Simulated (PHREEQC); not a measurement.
PHREEQC input (ion-association model, wateq4f.dat):

```
SOLUTION 1
  temp 25
  units mg/kgw
  pH 1.95
  pe 8.8
  Na 111
  K 13.1
  Ca 70.4
  Mg 35.8
  Cl 78
  S(6) 1450 as SO4
  Ni 1.04
  Li 0.212
  B 0.0115
  Zn 3.2
END
```

Output (species under 1e-12 mol/kgw left out):

```
Initial solution 1.

-----------------------------Solution composition------------------------------

	Elements           Molality       Moles

	B                 1.064e-06   1.064e-06
	Ca                1.756e-03   1.756e-03
	Cl                2.200e-03   2.200e-03
	K                 3.350e-04   3.350e-04
	Li                3.055e-05   3.055e-05
	Mg                1.473e-03   1.473e-03
	Na                4.828e-03   4.828e-03
	Ni                1.771e-05   1.771e-05
	S(6)              1.509e-02   1.509e-02
	Zn                4.895e-05   4.895e-05

----------------------------Description of solution----------------------------

                                       pH  =   1.950
                                       pe  =   8.800
                        Activity of water  =   0.999
                 Ionic strength (mol/kgw)  =   3.403e-02
                       Mass of water (kg)  =   1.000e+00
                 Total alkalinity (eq/kg)  =  -1.849e-02
                       Temperature (°C)  =  25.00
                  Electrical balance (eq)  =  -2.118e-03
 Percent error, 100*(Cat-|An|)/(Cat+|An|)  =  -4.51
                               Iterations  =   5
                                  Total H  = 1.110309e+02
                                  Total O  = 5.556660e+01

----------------------------Distribution of species----------------------------

                                               Log       Log       Log    mole V
   Species          Molality    Activity  Molality  Activity     Gamma  cm³/mol

   H+              1.291e-02   1.122e-02    -1.889    -1.950    -0.061      0.00
   OH-             1.066e-12   8.916e-13   -11.972   -12.050    -0.078     (0)
   H2O             5.551e+01   9.994e-01     1.744    -0.000     0.000     18.07
B             1.064e-06
   H3BO3           1.064e-06   1.072e-06    -5.973    -5.970     0.003     (0)
Ca            1.756e-03
   Ca+2            1.190e-03   6.199e-04    -2.924    -3.208    -0.283     (0)
   CaSO4           5.252e-04   5.293e-04    -3.280    -3.276     0.003     (0)
   CaHSO4+         4.128e-05   3.479e-05    -4.384    -4.458    -0.074     (0)
Cl            2.200e-03
   Cl-             2.200e-03   1.842e-03    -2.658    -2.735    -0.077     (0)
   ZnCl+           9.766e-08   8.203e-08    -7.010    -7.086    -0.076     (0)
   NiCl+           3.454e-08   2.912e-08    -7.462    -7.536    -0.074     (0)
   NiCl2           1.932e-10   1.947e-10    -9.714    -9.711     0.003     (0)
   ZnCl2           1.570e-10   1.582e-10    -9.804    -9.801     0.003     (0)
K             3.350e-04
   K+              3.254e-04   2.724e-04    -3.488    -3.565    -0.077     (0)
   KSO4-           9.645e-06   8.193e-06    -5.016    -5.087    -0.071     (0)
Li            3.055e-05
   Li+             2.999e-05   2.558e-05    -4.523    -4.592    -0.069     (0)
   LiSO4-          5.644e-07   4.779e-07    -6.248    -6.321    -0.072     (0)
Mg            1.473e-03
   Mg+2            9.638e-04   5.111e-04    -3.016    -3.292    -0.275     (0)
   MgSO4           5.088e-04   5.128e-04    -3.293    -3.290     0.003     (0)
Na            4.828e-03
   Na+             4.727e-03   3.994e-03    -2.325    -2.399    -0.073     (0)
   NaSO4-          1.009e-04   8.568e-05    -3.996    -4.067    -0.071     (0)
Ni            1.771e-05
   Ni+2            1.247e-05   6.293e-06    -4.904    -5.201    -0.297     (0)
   NiSO4           5.210e-06   5.251e-06    -5.283    -5.280     0.003     (0)
   NiCl+           3.454e-08   2.912e-08    -7.462    -7.536    -0.074     (0)
   Ni(SO4)2-2      2.391e-09   1.207e-09    -8.621    -8.918    -0.297     (0)
   NiCl2           1.932e-10   1.947e-10    -9.714    -9.711     0.003     (0)
S(6)          1.509e-02
   SO4-2           8.349e-03   4.280e-03    -2.078    -2.369    -0.290     (0)
   HSO4-           5.535e-03   4.669e-03    -2.257    -2.331    -0.074     (0)
   CaSO4           5.252e-04   5.293e-04    -3.280    -3.276     0.003     (0)
   MgSO4           5.088e-04   5.128e-04    -3.293    -3.290     0.003     (0)
   NaSO4-          1.009e-04   8.568e-05    -3.996    -4.067    -0.071     (0)
   CaHSO4+         4.128e-05   3.479e-05    -4.384    -4.458    -0.074     (0)
   ZnSO4           1.647e-05   1.660e-05    -4.783    -4.780     0.003     (0)
   KSO4-           9.645e-06   8.193e-06    -5.016    -5.087    -0.071     (0)
   NiSO4           5.210e-06   5.251e-06    -5.283    -5.280     0.003     (0)
   Zn(SO4)2-2      1.144e-06   5.775e-07    -5.942    -6.238    -0.297     (0)
   LiSO4-          5.644e-07   4.779e-07    -6.248    -6.321    -0.072     (0)
   Ni(SO4)2-2      2.391e-09   1.207e-09    -8.621    -8.918    -0.297     (0)
Zn            4.895e-05
   Zn+2            3.124e-05   1.655e-05    -4.505    -4.781    -0.276     (0)
   ZnSO4           1.647e-05   1.660e-05    -4.783    -4.780     0.003     (0)
   Zn(SO4)2-2      1.144e-06   5.775e-07    -5.942    -6.238    -0.297     (0)
   ZnCl+           9.766e-08   8.203e-08    -7.010    -7.086    -0.076     (0)
   ZnCl2           1.570e-10   1.582e-10    -9.804    -9.801     0.003     (0)
   ZnOH+           1.917e-12   1.616e-12   -11.717   -11.792    -0.074     (0)

------------------------------Saturation indices-------------------------------

  Phase               SI** log IAP   log K(298 K,   1 atm)

  Bianchite        -5.39     -7.15   -1.76  ZnSO4:6H2O
  Brucite         -16.23      0.61   16.84  Mg(OH)2
  Bunsenite       -13.75     -1.30   12.45  NiO
  Epsomite         -3.52     -5.66   -2.14  MgSO4:7H2O
  Goslarite        -5.19     -7.15   -1.96  ZnSO4:7H2O
  Gypsum           -1.00     -5.58   -4.58  CaSO4:2H2O
  H2(g)           -21.50    -24.65   -3.15  H2
  H2O(g)           -1.51     -0.00    1.51  H2O
  Halite           -6.72     -5.13    1.58  NaCl
  Mirabilite       -6.05     -7.17   -1.11  Na2SO4:10H2O
  Morenosite       -5.21     -7.57   -2.36  NiSO4:7H2O
  Ni(OH)2         -12.10     -1.30   10.80  Ni(OH)2
  Ni4(OH)6SO4     -43.47    -11.47   32.00  Ni4(OH)6SO4
  O2(g)           -40.19    -43.08   -2.89  O2
  Portlandite     -22.11      0.69   22.80  Ca(OH)2
  Retgersite       -5.53     -7.57   -2.04  NiSO4:6H2O
  Thenardite       -6.99     -7.17   -0.18  Na2SO4
  Zincite(c)      -12.02     -0.88   11.14  ZnO
  Zincosite       -10.16     -7.15    3.01  ZnSO4
  Zn(OH)2-a       -13.33     -0.88   12.45  Zn(OH)2
  Zn(OH)2-b       -12.63     -0.88   11.75  Zn(OH)2
  Zn(OH)2-c       -13.08     -0.88   12.20  Zn(OH)2
  Zn(OH)2-e       -12.38     -0.88   11.50  Zn(OH)2
  Zn(OH)2-g       -12.59     -0.88   11.71  Zn(OH)2
  Zn2(OH)2SO4     -15.53     -8.03    7.50  Zn2(OH)2SO4
  Zn2(OH)3Cl      -21.65     -6.45   15.20  Zn2(OH)3Cl
  Zn3O(SO4)2      -34.20    -15.18   19.02  ZnO:2ZnSO4
  Zn4(OH)6SO4     -38.20     -9.80   28.40  Zn4(OH)6SO4
  Zn5(OH)8Cl2     -52.28    -13.78   38.50  Zn5(OH)8Cl2
  ZnCl2           -17.28    -10.25    7.03  ZnCl2
  ZnMetal         -48.14    -22.38   25.76  Zn
  ZnO(a)          -12.19     -0.88   11.31  ZnO
  ZnSO4:H2O        -6.58     -7.15   -0.57  ZnSO4:H2O

**For a gas, SI = log10(fugacity). Fugacity = pressure * phi / 1 atm.
  For ideal gases, phi = 1.
```

No solid was allowed to form. Rows of some solids may be left out of the saturation table.
